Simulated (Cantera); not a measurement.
A Cantera script and what it prints.

```python
import numpy as np
import cantera as ct

gas_names = """
    H HNO HNO2 HNO3 HO2 H2 H2O H2O2 N NH NH2 NH3 NH2OH NO NO2 NO3 N2 N2H2 N2H4 N2O O OH O2 O3 Si SiH
    SiH2 SiH3 SiH4 SiN SiO SiO2 Si2 Si2N Si3
""".split()
cond_names = """
    H2O(s) H2O(L) Si(cr) Si(L) SiO2(Lqz) SiO2(hqz) SiO2(L) Si2N2O(s) Si3N4(a)
""".split()


# ... load() reads the species with a 1 bar reference pressure and builds the phases ...
atoms = {
    'SiH4': {'Si': 1, 'H': 4},
    'NO': {'N': 1, 'O': 1},
    'N2': {'N': 2},
    'O3': {'O': 3},
}
top_T = {'Si2N2O(s)': 2100, 'Si3N4(a)': 2400}  # K; cautious upper limits of use, not melting points


# ... equilibrate(T, P, feed) seeds the gas with the atoms and calls Mixture.equilibrate('TP', solver="vcs", rtol=1e-11, max_steps=5000) ...
results = []
P = 260  # Pa
for T in [1473, 1548, 1623, 1698, 1773, 1848, 1923, 1998, 2073]:
    for m in [0.29, 0.35, 0.42, 0.5, 0.61, 0.73, 0.88, 1.1, 1.3, 1.5, 1.8, 2.2]:
        feed = {'SiH4': 1, 'NO': 0.14, 'N2': 8.5, 'O3': m}  # mol
        mix = equilibrate(T, P, feed)
        results.append((T, P, feed, dict(zip(mix.species_names, mix.species_moles))))

for T, P, feed, n in results:
    print(f"{T:7g} {feed['O3']:10.4g}  " + (" + ".join(c for c in cond_names if n.get(c, 0) > 1e-12) or "gas only"))
```

Result:

```
   1473       0.29  SiO2(hqz) + Si2N2O(s)
   1473       0.35  SiO2(hqz) + Si2N2O(s)
   1473       0.42  SiO2(hqz) + Si2N2O(s)
   1473        0.5  SiO2(hqz) + Si2N2O(s)
   1473       0.61  SiO2(hqz)
   1473       0.73  SiO2(hqz)
   1473       0.88  SiO2(hqz)
   1473        1.1  SiO2(hqz)
   1473        1.3  SiO2(hqz)
   1473        1.5  SiO2(hqz)
   1473        1.8  SiO2(hqz)
   1473        2.2  SiO2(hqz)
   1548       0.29  SiO2(hqz) + Si2N2O(s)
   1548       0.35  SiO2(hqz) + Si2N2O(s)
   1548       0.42  SiO2(hqz) + Si2N2O(s)
   1548        0.5  SiO2(hqz) + Si2N2O(s)
   1548       0.61  SiO2(hqz)
   1548       0.73  SiO2(hqz)
   1548       0.88  SiO2(hqz)
   1548        1.1  SiO2(hqz)
   1548        1.3  SiO2(hqz)
   1548        1.5  SiO2(hqz)
   1548        1.8  SiO2(hqz)
   1548        2.2  SiO2(hqz)
   1623       0.29  SiO2(hqz)
   1623       0.35  SiO2(hqz)
   1623       0.42  SiO2(hqz)
   1623        0.5  SiO2(hqz)
   1623       0.61  SiO2(hqz)
   1623       0.73  SiO2(hqz)
   1623       0.88  SiO2(hqz)
   1623        1.1  SiO2(hqz)
   1623        1.3  SiO2(hqz)
   1623        1.5  SiO2(hqz)
   1623        1.8  SiO2(hqz)
   1623        2.2  SiO2(hqz)
   1698       0.29  SiO2(L)
   1698       0.35  SiO2(L)
   1698       0.42  SiO2(L)
   1698        0.5  SiO2(L)
   1698       0.61  SiO2(L)
   1698       0.73  SiO2(L)
   1698       0.88  SiO2(L)
   1698        1.1  SiO2(L)
   1698        1.3  SiO2(L)
   1698        1.5  SiO2(L)
   1698        1.8  SiO2(L)
   1698        2.2  SiO2(L)
   1773       0.29  gas only
   1773       0.35  SiO2(L)
   1773       0.42  SiO2(L)
   1773        0.5  SiO2(L)
   1773       0.61  SiO2(L)
   1773       0.73  SiO2(L)
   1773       0.88  SiO2(L)
   1773        1.1  SiO2(L)
   1773        1.3  SiO2(L)
   1773        1.5  SiO2(L)
   1773        1.8  SiO2(L)
   1773        2.2  SiO2(L)
   1848       0.29  gas only
   1848       0.35  SiO2(L)
   1848       0.42  SiO2(L)
   1848        0.5  SiO2(L)
   1848       0.61  SiO2(L)
   1848       0.73  SiO2(L)
   1848       0.88  SiO2(L)
   1848        1.1  SiO2(L)
   1848        1.3  SiO2(L)
   1848        1.5  SiO2(L)
   1848        1.8  SiO2(L)
   1848        2.2  SiO2(L)
   1923       0.29  gas only
   1923       0.35  SiO2(L)
   1923       0.42  SiO2(L)
   1923        0.5  SiO2(L)
   1923       0.61  SiO2(L)
   1923       0.73  SiO2(L)
   1923       0.88  SiO2(L)
   1923        1.1  SiO2(L)
   1923        1.3  SiO2(L)
   1923        1.5  SiO2(L)
   1923        1.8  SiO2(L)
   1923        2.2  SiO2(L)
   1998       0.29  gas only
   1998       0.35  gas only
   1998       0.42  gas only
   1998        0.5  SiO2(L)
   1998       0.61  SiO2(L)
   1998       0.73  SiO2(L)
   1998       0.88  SiO2(L)
   1998        1.1  SiO2(L)
   1998        1.3  SiO2(L)
   1998        1.5  SiO2(L)
   1998        1.8  SiO2(L)
   1998        2.2  SiO2(L)
   2073       0.29  gas only
   2073       0.35  gas only
   2073       0.42  gas only
   2073        0.5  gas only
   2073       0.61  SiO2(L)
   2073       0.73  SiO2(L)
   2073       0.88  SiO2(L)
   2073        1.1  SiO2(L)
   2073        1.3  SiO2(L)
   2073        1.5  SiO2(L)
   2073        1.8  SiO2(L)
   2073        2.2  SiO2(L)
```

These are equilibrium values from Cantera (NASA tables, ideal gas, pure condensed phases), not measurements of a reactor. Mutual solubility and eutectic melting of coexisting phases are not modelled. The tables hold silica as quartz up to 1696 K and as liquid above; real silica turns to tridymite and cristobalite and melts near 1996 K.
